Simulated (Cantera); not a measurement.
Input: 1 mol SiO2, a varied amount of H2, at 7.20 Pa.

Equilibrium computed with Cantera from the NASA thermochemical tables; the gas is ideal and each condensed phase is pure. Candidate condensed phases: H2O, Si, SiO2; 18 gas species. The tables hold silica as quartz up to 1696 K and as liquid above; real silica turns to tridymite and cristobalite and melts near 1996 K. Equilibrium is a limit: real reactors are often held back by kinetics, nucleation or transport.

What condenses at these points (T in K, n(H2) in mol): (2025, 0.57); (2125, 1.1); (1725, 0.57); (2125, 2.7); (2225, 2.7)?


```csv
T (K),n(H2) in mol,condensed phases,Si condensed (%)
2025,0.57,SiO2,50.2
2125,1.1,gas only,0.0
1725,0.57,SiO2,95.4
2125,2.7,gas only,0.0
2225,2.7,gas only,0.0
```
